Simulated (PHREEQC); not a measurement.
Part of a PHREEQC output (ion-association model, phreeqc.dat) (species under 1e-09 mol/kgw left out):

```
Initial solution 1.

-----------------------------Solution composition------------------------------

	Elements           Molality       Moles

	Ca                4.800e-05   4.800e-05
	Cl                9.600e-05   9.600e-05
	Na                8.000e-03   8.000e-03
	P                 4.000e-03   4.000e-03
	Si                8.100e-04   8.100e-04

----------------------------Description of solution----------------------------

                                       pH  =   8.898      Charge balance
                                       pe  =   4.000
    Specific Conductance (µS/cm,   5°C)  = 425
                        Density (g/cm³)  =   1.00056
                               Volume (L)  =   1.00009
                        Activity of water  =   1.000
                 Ionic strength (mol/kgw)  =   1.189e-02
                       Mass of water (kg)  =   1.000e+00
                 Total alkalinity (eq/kg)  =   4.000e-03
                       Temperature (°C)  =   5.00
                  Electrical balance (eq)  =  -1.783e-17
 Percent error, 100*(Cat-|An|)/(Cat+|An|)  =  -0.00
                               Iterations  =  10
                                  Total H  = 1.110197e+02
                                  Total O  = 5.552546e+01

----------------------------Distribution of species----------------------------

                                               Log       Log       Log    mole V
   Species          Molality    Activity  Molality  Activity     Gamma  cm³/mol

   OH-             1.644e-06   1.472e-06    -5.784    -5.832    -0.048     -5.44
   H+              1.390e-09   1.266e-09    -8.857    -8.898    -0.041      0.00
   H2O             5.551e+01   9.998e-01     1.744    -0.000     0.000     18.02
Ca            4.800e-05
   Ca+2            1.949e-05   1.284e-05    -4.710    -4.891    -0.181    -18.43
   CaPO4-          1.657e-05   1.493e-05    -4.781    -4.826    -0.045     (0)
   CaHPO4          1.193e-05   1.196e-05    -4.923    -4.922     0.001     (0)
   CaH2PO4+        1.407e-08   1.268e-08    -7.852    -7.897    -0.045     (0)
   CaOH+           1.875e-09   1.683e-09    -8.727    -8.774    -0.047     (0)
Cl            9.600e-05
   Cl-             9.600e-05   8.605e-05    -4.018    -4.065    -0.048     17.03
Na            8.000e-03
   Na+             7.961e-03   7.159e-03    -2.099    -2.145    -0.046     -2.84
   NaHPO4-         3.929e-05   3.540e-05    -4.406    -4.451    -0.045     34.66
P             4.000e-03
   HPO4-2          3.866e-03   2.536e-03    -2.413    -2.596    -0.183      7.25
   H2PO4-          6.469e-05   5.830e-05    -4.189    -4.234    -0.045     33.68
   NaHPO4-         3.929e-05   3.540e-05    -4.406    -4.451    -0.045     34.66
   CaPO4-          1.657e-05   1.493e-05    -4.781    -4.826    -0.045     (0)
   CaHPO4          1.193e-05   1.196e-05    -4.923    -4.922     0.001     (0)
   PO4-3           1.565e-06   5.886e-07    -5.805    -6.230    -0.425    -21.22
   CaH2PO4+        1.407e-08   1.268e-08    -7.852    -7.897    -0.045     (0)
Si            8.100e-04
   H4SiO4          7.651e-04   7.672e-04    -3.116    -3.115     0.001     54.40
   H3SiO4-         4.493e-05   4.030e-05    -4.347    -4.395    -0.047     27.11

------------------------------Saturation indices-------------------------------

  Phase               SI** log IAP   log K(278 K,   1 atm)

  Chalcedony        0.69     -3.11   -3.80  SiO2
  H2(g)           -25.82    -28.85   -3.03  H2
  H2O(g)           -2.06     -0.00    2.06  H2O
  Halite           -7.76     -6.21    1.55  NaCl
  Hydroxyapatite    4.86      3.35   -1.52  Ca5(PO4)3OH
  O2(g)           -38.88    -41.59   -2.71  O2
  Quartz            1.18     -3.11   -4.30  SiO2
  SiO2(a)          -0.23     -3.11   -2.89  SiO2

**For a gas, SI = log10(fugacity). Fugacity = pressure * phi / 1 atm.
  For ideal gases, phi = 1.
```

Q: What share of the Si does its main species hold, and what mean charge does dissolved Si carry?

A: H4SiO4 holds 94 % of the Si; over all its species the charge per Si is -0.06.

Precipitation was switched off in this run. Examples of supersaturated solids here: Hydroxyapatite, Quartz (slow to form). Others may be too. At this temperature some constants are extrapolated from 25 °C, and those without enthalpy data are left unchanged. Rows of some solids may be left out of the saturation table. The pe isn't typed and stays at its default of 4, so the indices of metals, sulfur and redox gases mean little. Solids whose constants lack an enthalpy keep their 25 °C log K in the table.
